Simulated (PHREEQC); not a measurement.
2.1 mol of Quartz (SiO2) reacts with 1 kg of water at 25 °C by the database's rate law, with 72 m² per mol, salt factor 1. Oxygen alone is held at its pressure in air (log pO2 = -0.68). CO2 from the air is kept out. Precipitation was switched off in this run.

Base run: PHREEQC, ion-association model, phreeqc.dat. Each further column changes one thing. The table gives pH.

```tsv
time (s)	base	surface area ten times larger	temperature from 25 to 40 °C
1250000	6.99	6.91	6.73
3750000	6.97	6.84	6.69
6250000	6.95	6.82	6.66
8750000	6.93	6.81	6.64
1.12e7	6.92	6.80	6.62
1.25e7	6.91	6.80	6.62
1.50e7	6.90	6.80	6.61
1.75e7	6.89	6.80	6.60
2.00e7	6.89	6.80	6.60
```

 Constants without temperature data keep their 25 °C values here.
